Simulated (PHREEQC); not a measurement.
PHREEQC input (ion-association model, phreeqc.dat):

```
SOLUTION 1
  temp 39
  pressure 500
  units mol/kgw
  pH 7 charge
  F 0.051452
  K 0.0052
  Si 4.2e-05
  N(-3) 8.4e-05
  Cl 0.00074
END
```

Output (species under 1e-12 mol/kgw left out):

```
Initial solution 1.

-----------------------------Solution composition------------------------------

	Elements           Molality       Moles

	Cl                7.400e-04   7.400e-04
	F                 5.145e-02   5.145e-02
	K                 5.200e-03   5.200e-03
	N(-3)             8.400e-05   8.400e-05
	Si                4.200e-05   4.200e-05

----------------------------Description of solution----------------------------

                                       pH  =   2.398      Charge balance
                                       pe  =   4.000
    Specific Conductance (µS/cm,  39°C)  = 2960
                        Density (g/cm³)  =   1.01421
                               Volume (L)  =   0.98723
                        Activity of water  =   0.999
                 Ionic strength (mol/kgw)  =   9.704e-03
                       Mass of water (kg)  =   1.000e+00
                 Total alkalinity (eq/kg)  =  -4.691e-02
                       Temperature (°C)  =  39.00
                           Pressure (atm)  = 500.00
                  Electrical balance (eq)  =   2.290e-18
 Percent error, 100*(Cat-|An|)/(Cat+|An|)  =   0.00
                               Iterations  =  11
                                  Total H  = 1.110595e+02
                                  Total O  = 5.550622e+01

----------------------------Distribution of species----------------------------

                                               Log       Log       Log    mole V
   Species          Molality    Activity  Molality  Activity     Gamma  cm³/mol

   H+              4.378e-03   4.003e-03    -2.359    -2.398    -0.039      0.00
   OH-             1.147e-11   1.034e-11   -10.940   -10.986    -0.045     -3.44
   H2O             5.551e+01   9.990e-01     1.744    -0.000     0.000     17.77
Cl            7.400e-04
   Cl-             7.400e-04   6.675e-04    -3.131    -3.176    -0.045     18.55
F             5.145e-02
   HF              4.124e-02   4.134e-02    -1.385    -1.384     0.001     13.72
   F-              7.722e-03   6.960e-03    -2.112    -2.157    -0.045     -0.13
   HF2-            1.117e-03   1.009e-03    -2.952    -2.996    -0.044     22.60
   SiF6-2          4.200e-05   2.820e-05    -4.377    -4.550    -0.173     41.84
K             5.200e-03
   K+              5.200e-03   4.688e-03    -2.284    -2.329    -0.045     10.69
N(-3)         8.400e-05
   NH4+            8.400e-05   7.547e-05    -4.076    -4.122    -0.046     18.93
   NH3             2.425e-11   2.430e-11   -10.615   -10.614     0.001     25.43
Si            4.200e-05
   SiF6-2          4.200e-05   2.820e-05    -4.377    -4.550    -0.173     41.84
   H4SiO4          7.297e-12   7.314e-12   -11.137   -11.136     0.001     51.53

------------------------------Saturation indices-------------------------------

  Phase               SI** log IAP   log K(312 K, 500 atm)

  Chalcedony       -7.80    -11.13   -3.34  SiO2
  H2(g)           -12.88    -16.24   -3.37  H2
  H2O(g)           -1.01     -0.00    1.01  H2O
  NH3(g)          -11.92    -10.61    1.30  NH3
  O2(g)           -52.78    -56.02   -3.24  O2
  Quartz           -7.41    -11.13   -3.73  SiO2
  SiO2(a)          -8.40    -11.13   -2.74  SiO2
  Sylvite          -6.54     -5.50    1.04  KCl

**For a gas, SI = log10(fugacity). Fugacity = pressure * phi / 1 atm.
  For ideal gases, phi = 1.
```

Precipitation was switched off in this run. Species that the database lacks are ignored. Under pressure, the constants of complexes without a molar volume in the database are unreliable. At this temperature some constants are extrapolated from 25 °C, and those without enthalpy data are left unchanged. SiF6-2 is the database's only silicon fluoride. Rows of some solids may be left out of the saturation table. The pe isn't typed and stays at its default of 4, so the indices of metals, sulfur and redox gases mean little. The printed conductance leaves out ions that have no diffusion coefficient in the database. Solids whose constants lack an enthalpy keep their 25 °C log K in the table. Solids without a molar volume get a wrong pressure term in the table.
